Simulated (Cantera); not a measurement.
What does this Cantera script print?

```python
import numpy as np
import cantera as ct

gas_names = """
    N NO NO2 NO3 N2 N2O O O2 O3 Si SiN SiO SiO2 Si2 Si2N Si3
""".split()
cond_names = """
    Si(cr) Si(L) SiO2(Lqz) SiO2(hqz) SiO2(L) Si2N2O(s) Si3N4(a)
""".split()


# ... load() reads the species with a 1 bar reference pressure and builds the phases ...
atoms = {
    'Si': {'Si': 1},
    'N2O': {'N': 2, 'O': 1},
    'N2': {'N': 2},
}
top_T = {'Si2N2O(s)': 2100, 'Si3N4(a)': 2400}  # K; cautious upper limits of use, not melting points


# ... equilibrate(T, P, feed) seeds the gas with the atoms and calls Mixture.equilibrate('TP', solver="vcs", rtol=1e-11, max_steps=5000) ...
results = []
feed = {'Si': 1, 'N2O': 1.2, 'N2': 7}  # mol
for P in [0.1, 0.6, 3.6, 22, 130, 770, 4600, 28000, 170000, 1000000]:
    for T in [1348, 1398, 1448, 1498, 1548, 1598, 1648, 1698, 1748, 1798, 1848, 1898, 1948]:
        mix = equilibrate(T, P, feed)
        results.append((T, P, feed, dict(zip(mix.species_names, mix.species_moles))))

for T, P, feed, n in results:
    print(f"{T:7g} {P:10.4g}  " + (" + ".join(c for c in cond_names if n.get(c, 0) > 1e-12) or "gas only"))
```

It prints:

```
   1348        0.1  SiO2(hqz)
   1398        0.1  SiO2(hqz)
   1448        0.1  SiO2(hqz)
   1498        0.1  SiO2(hqz)
   1548        0.1  SiO2(hqz)
   1598        0.1  SiO2(hqz)
   1648        0.1  SiO2(hqz)
   1698        0.1  SiO2(L)
   1748        0.1  gas only
   1798        0.1  gas only
   1848        0.1  gas only
   1898        0.1  gas only
   1948        0.1  gas only
   1348        0.6  SiO2(hqz)
   1398        0.6  SiO2(hqz)
   1448        0.6  SiO2(hqz)
   1498        0.6  SiO2(hqz)
   1548        0.6  SiO2(hqz)
   1598        0.6  SiO2(hqz)
   1648        0.6  SiO2(hqz)
   1698        0.6  SiO2(L)
   1748        0.6  SiO2(L)
   1798        0.6  SiO2(L)
   1848        0.6  gas only
   1898        0.6  gas only
   1948        0.6  gas only
   1348        3.6  SiO2(hqz) + Si2N2O(s)
   1398        3.6  SiO2(hqz)
   1448        3.6  SiO2(hqz)
   1498        3.6  SiO2(hqz)
   1548        3.6  SiO2(hqz)
   1598        3.6  SiO2(hqz)
   1648        3.6  SiO2(hqz)
   1698        3.6  SiO2(L)
   1748        3.6  SiO2(L)
   1798        3.6  SiO2(L)
   1848        3.6  SiO2(L)
   1898        3.6  SiO2(L)
   1948        3.6  gas only
   1348         22  SiO2(hqz) + Si2N2O(s)
   1398         22  SiO2(hqz) + Si2N2O(s)
   1448         22  SiO2(hqz) + Si2N2O(s)
   1498         22  SiO2(hqz)
   1548         22  SiO2(hqz)
   1598         22  SiO2(hqz)
   1648         22  SiO2(hqz)
   1698         22  SiO2(L)
   1748         22  SiO2(L)
   1798         22  SiO2(L)
   1848         22  SiO2(L)
   1898         22  SiO2(L)
   1948         22  SiO2(L)
   1348        130  SiO2(hqz) + Si2N2O(s)
   1398        130  SiO2(hqz) + Si2N2O(s)
   1448        130  SiO2(hqz) + Si2N2O(s)
   1498        130  SiO2(hqz) + Si2N2O(s)
   1548        130  SiO2(hqz) + Si2N2O(s)
   1598        130  SiO2(hqz)
   1648        130  SiO2(hqz)
   1698        130  SiO2(L)
   1748        130  SiO2(L)
   1798        130  SiO2(L)
   1848        130  SiO2(L)
   1898        130  SiO2(L)
   1948        130  SiO2(L)
   1348        770  SiO2(hqz) + Si2N2O(s)
   1398        770  SiO2(hqz) + Si2N2O(s)
   1448        770  SiO2(hqz) + Si2N2O(s)
   1498        770  SiO2(hqz) + Si2N2O(s)
   1548        770  SiO2(hqz) + Si2N2O(s)
   1598        770  SiO2(hqz) + Si2N2O(s)
   1648        770  SiO2(hqz) + Si2N2O(s)
   1698        770  SiO2(L)
   1748        770  SiO2(L)
   1798        770  SiO2(L)
   1848        770  SiO2(L)
   1898        770  SiO2(L)
   1948        770  SiO2(L)
   1348       4600  SiO2(hqz) + Si2N2O(s)
   1398       4600  SiO2(hqz) + Si2N2O(s)
   1448       4600  SiO2(hqz) + Si2N2O(s)
   1498       4600  SiO2(hqz) + Si2N2O(s)
   1548       4600  SiO2(hqz) + Si2N2O(s)
   1598       4600  SiO2(hqz) + Si2N2O(s)
   1648       4600  SiO2(hqz) + Si2N2O(s)
   1698       4600  SiO2(L) + Si2N2O(s)
   1748       4600  SiO2(L) + Si2N2O(s)
   1798       4600  SiO2(L)
   1848       4600  SiO2(L)
   1898       4600  SiO2(L)
   1948       4600  SiO2(L)
   1348    2.8e+04  SiO2(hqz) + Si2N2O(s)
   1398    2.8e+04  SiO2(hqz) + Si2N2O(s)
   1448    2.8e+04  SiO2(hqz) + Si2N2O(s)
   1498    2.8e+04  SiO2(hqz) + Si2N2O(s)
   1548    2.8e+04  SiO2(hqz) + Si2N2O(s)
   1598    2.8e+04  SiO2(hqz) + Si2N2O(s)
   1648    2.8e+04  SiO2(hqz) + Si2N2O(s)
   1698    2.8e+04  SiO2(L) + Si2N2O(s)
   1748    2.8e+04  SiO2(L) + Si2N2O(s)
   1798    2.8e+04  SiO2(L) + Si2N2O(s)
   1848    2.8e+04  SiO2(L) + Si2N2O(s)
   1898    2.8e+04  SiO2(L) + Si2N2O(s)
   1948    2.8e+04  SiO2(L)
   1348    1.7e+05  SiO2(hqz) + Si2N2O(s)
   1398    1.7e+05  SiO2(hqz) + Si2N2O(s)
   1448    1.7e+05  SiO2(hqz) + Si2N2O(s)
   1498    1.7e+05  SiO2(hqz) + Si2N2O(s)
   1548    1.7e+05  SiO2(hqz) + Si2N2O(s)
   1598    1.7e+05  SiO2(hqz) + Si2N2O(s)
   1648    1.7e+05  SiO2(hqz) + Si2N2O(s)
   1698    1.7e+05  SiO2(L) + Si2N2O(s)
   1748    1.7e+05  SiO2(L) + Si2N2O(s)
   1798    1.7e+05  SiO2(L) + Si2N2O(s)
   1848    1.7e+05  SiO2(L) + Si2N2O(s)
   1898    1.7e+05  SiO2(L) + Si2N2O(s)
   1948    1.7e+05  SiO2(L) + Si2N2O(s)
   1348      1e+06  SiO2(hqz) + Si2N2O(s)
   1398      1e+06  SiO2(hqz) + Si2N2O(s)
   1448      1e+06  SiO2(hqz) + Si2N2O(s)
   1498      1e+06  SiO2(hqz) + Si2N2O(s)
   1548      1e+06  SiO2(hqz) + Si2N2O(s)
   1598      1e+06  SiO2(hqz) + Si2N2O(s)
   1648      1e+06  SiO2(hqz) + Si2N2O(s)
   1698      1e+06  SiO2(L) + Si2N2O(s)
   1748      1e+06  SiO2(L) + Si2N2O(s)
   1798      1e+06  SiO2(L) + Si2N2O(s)
   1848      1e+06  SiO2(L) + Si2N2O(s)
   1898      1e+06  SiO2(L) + Si2N2O(s)
   1948      1e+06  SiO2(L) + Si2N2O(s)
```

These are equilibrium values from Cantera (NASA tables, ideal gas, pure condensed phases), not measurements of a reactor. Mutual solubility and eutectic melting of coexisting phases are not modelled. The tables hold silica as quartz up to 1696 K and as liquid above; real silica turns to tridymite and cristobalite and melts near 1996 K.
